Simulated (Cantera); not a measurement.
# Reactions in the system Cr-H-N-O

Source: NASA polynomial tables (part measured, part estimated), evaluated in Cantera. Values are per mole of reaction as written; species without (g) are pure solids or liquids, kept so even where they would boil at 1 bar.

N2O(g) + 4 H2(g) + Cr2O3 ⇌ 2 CrN + 4 H2O(g)

| T (K) | ΔH° (kJ) | ΔS° (J/K) | ΔG° (kJ) | log10 K |
|---|---|---|---|---|
| 300 | -148.5 | 7.0 | -150.6 | 26.21 |
| 623 | -161.1 | -21.5 | -147.7 | 12.38 |
| 723 | -165.0 | -27.3 | -145.2 | 10.49 |
| 823 | -168.7 | -32.2 | -142.3 | 9.03 |
| 923 | -172.3 | -36.2 | -138.8 | 7.86 |
| 1023 | -175.5 | -39.6 | -135.0 | 6.89 |
| 1123 | -178.5 | -42.4 | -130.9 | 6.09 |
